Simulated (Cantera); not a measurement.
Charge: 1 mol CF4, 2 mol HCl, 0.12 mol H2, held at 0.0120 bar.

Points: T (K) = 1650, 1725, 1800, 1875, 1950, 2025, 2100, 2175, 2250.

Cantera's Mixture.equilibrate('TP', solver="vcs", rtol=1e-11, max_steps=5000) on the NASA tables stopped like this:

```
70e-06
   condensed (mol): C(gr) 0.4961
T = 2100 K  P = 1200 Pa  gas = 4.924 mol
   x: HF 4.509e-01  CL 3.984e-01  CF4 5.352e-02  CF2 5.174e-02  F 3.716e-02  HCL 3.977e-03  CF3 1.857e-03  CL2 1.688e-03  CLF 2.812e-04  CF 2.756e-04  CCLF3 1.917e-04  H 5.944e-06  C2CL2 2.028e-06  CHF3 1.382e-06
   condensed (mol): C(gr) 0.4702
T = 2175 K  P = 1200 Pa  gas = 5.086 mol
   x: HF 4.374e-01  CL 3.879e-01  CF2 7.116e-02  F 6.218e-02  CF4 3.427e-02  HCL 2.957e-03  CF3 2.069e-03  CL2 9.676e-04  CF 6.365e-04  CLF 2.727e-04  CCLF3 1.030e-04  H 1.104e-05  C2CL2 1.765e-06  C2F2 1.596e-06  CHF3 1.173e-06
   condensed (mol): C(gr) 0.4494
ERROR: FAILURE its = 5001!

*******************************************************************************
CanteraError thrown by MultiPhase::equilibrate:
VCS solver failed. Return code: -1
*******************************************************************************
```

Question: What got this run through?

Answer: One answer among several that fit: The failure is numerical, not chemical. The same input converged with solver="gibbs", rtol=1e-10, max_steps=50000, and the result passed a check of the equilibrium conditions:
```
T = 1650 K  P = 1200 Pa  gas = 4.302 mol
   x: HF 4.767e-01  CL 3.107e-01  CF4 1.111e-01  CL2 5.399e-02  HCL 4.394e-02  CCLF3 2.015e-03  CF2 9.919e-04  F 3.158e-04  CLF 1.109e-04  CF3 9.502e-05  CCL2F2 2.809e-05  C2CL2 2.353e-06  CHF3 1.053e-06
   condensed (mol): C(gr) 0.5087
T = 1725 K  P = 1200 Pa  gas = 4.445 mol
   x: HF 4.749e-01  CL 3.558e-01  CF4 1.036e-01  CL2 3.175e-02  HCL 2.902e-02  CF2 2.311e-03  CCLF3 1.444e-03  F 8.470e-04  CF3 1.846e-04  CLF 1.490e-04  CCL2F2 1.495e-05  C2CL2 2.716e-06  CHF3 1.164e-06
   condensed (mol): C(gr) 0.5218
T = 1800 K  P = 1200 Pa  gas = 4.55 mol
   x: HF 4.734e-01  CL 3.840e-01  CF4 9.733e-02  HCL 1.892e-02  CL2 1.772e-02  CF2 5.014e-03  F 2.093e-03  CCLF3 1.016e-03  CF3 3.395e-04  CLF 1.861e-04  CCL2F2 7.625e-06  CF 3.224e-06  C2CL2 2.812e-06  CHF3 1.278e-06
   condensed (mol): C(gr) 0.5281
T = 1875 K  P = 1200 Pa  gas = 4.63 mol
   x: HF 4.714e-01  CL 3.992e-01  CF4 9.082e-02  HCL 1.239e-02  CF2 1.015e-02  CL2 9.726e-03  F 4.800e-03  CCLF3 7.054e-04  CF3 5.887e-04  CLF 2.205e-04  CF 1.151e-05  CCL2F2 3.830e-06  C2CL2 2.722e-06  CHF3 1.384e-06
   condensed (mol): C(gr) 0.5264
T = 1950 K  P = 1200 Pa  gas = 4.706 mol
   x: HF 4.677e-01  CL 4.053e-01  CF4 8.231e-02  CF2 1.909e-02  F 1.024e-02  HCL 8.248e-03  CL2 5.359e-03  CF3 9.530e-04  CCLF3 4.809e-04  CLF 2.503e-04  CF 3.686e-05  C2CL2 2.532e-06  CCL2F2 1.913e-06  H 1.670e-06  CHF3 1.459e-06
   condensed (mol): C(gr) 0.5159
T = 2025 K  P = 1200 Pa  gas = 4.798 mol
   x: HF 4.612e-01  CL 4.046e-01  CF4 7.011e-02  CF2 3.306e-02  F 2.029e-02  HCL 5.630e-03  CL2 2.988e-03  CF3 1.412e-03  CCLF3 3.152e-04  CLF 2.722e-04  CF 1.064e-04  H 3.189e-06  C2CL2 2.291e-06  CHF3 1.470e-06
   condensed (mol): C(gr) 0.4961
T = 2100 K  P = 1200 Pa  gas = 4.924 mol
   x: HF 4.509e-01  CL 3.984e-01  CF4 5.352e-02  CF2 5.174e-02  F 3.716e-02  HCL 3.977e-03  CF3 1.857e-03  CL2 1.688e-03  CLF 2.812e-04  CF 2.756e-04  CCLF3 1.917e-04  H 5.944e-06  C2CL2 2.028e-06  CHF3 1.382e-06
   condensed (mol): C(gr) 0.4702
T = 2175 K  P = 1200 Pa  gas = 5.086 mol
   x: HF 4.374e-01  CL 3.879e-01  CF2 7.116e-02  F 6.218e-02  CF4 3.427e-02  HCL 2.957e-03  CF3 2.069e-03  CL2 9.676e-04  CF 6.365e-04  CLF 2.727e-04  CCLF3 1.030e-04  H 1.104e-05  C2CL2 1.765e-06  C2F2 1.596e-06  CHF3 1.173e-06
   condensed (mol): C(gr) 0.4494
T = 2250 K  P = 1200 Pa  gas = 5.265 mol
   x: HF 4.231e-01  CL 3.761e-01  F 9.387e-02  CF2 8.342e-02  CF4 1.717e-02  HCL 2.375e-03  CF3 1.862e-03  CF 1.296e-03  CL2 5.681e-04  CLF 2.458e-04  CCLF3 4.665e-05  H 2.101e-05  C2F2 2.760e-06  C2CL2 1.529e-06
   condensed (mol): C(gr) 0.4534
```

The gas is ideal and each condensed phase is pure. Gases not in the tables: C2F6 and larger saturated fluorocarbons.
